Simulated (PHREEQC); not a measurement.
Solution A (0.015 mol RbOH and 0.0076 mol LiNO3 per kg of water) is mixed with solution B (57 mmol/kgw MgCl2 and 0.27 mmol/kgw Na2CO3) at 20 °C; shares are by mass of water, 1 kg in all. Oxygen is held at 0.21 atm. No CO2 enters from the air. Only these solids could form: Brucite, Hydromagnesite, Halite, Nahcolite, Natron.

The series has 11 steps of share of solution B, from 0 to 1.

Computed with PHREEQC (ion-association model, wateq4f.dat).

Problem. Which solids form, in which order, and at which step of the series does each first stand?

Solution. Brucite from share of solution B = 0.1 (pH 11.43), last present at share of solution B = 0.9.

Problem. Between which two steps does the pH jump most, and from what to what?

Solution. Between share of solution B = 0.1 and 0.2: from 11.43 to 9.86.
